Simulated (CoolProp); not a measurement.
Isopentane at 298.15 K and 0.072 MPa is compressed adiabatically to 0.345 MPa with isentropic efficiency 0.75. Each further row changes one setting.

Model: reference Helmholtz-energy equation of state, Lemmon 2006, in CoolProp. It is a short technical equation, of lower accuracy than the large ones.

```csv
case,work (kJ/kg),final temperature (K),final phase,final density (kg/m³)
as stated,71.1,344.1,gas,9.67
efficiency 1,53.3,341.9,(withheld),10.2
efficiency 0.65,82.0,(withheld),gas,(withheld)
```

### Question
What belongs in the gaps?

### Answer

- efficiency 1, final phase: two-phase, vapour fraction 0.957
- efficiency 0.65, final temperature (K): 349.6
- efficiency 0.65, final density (kg/m³): 9.46
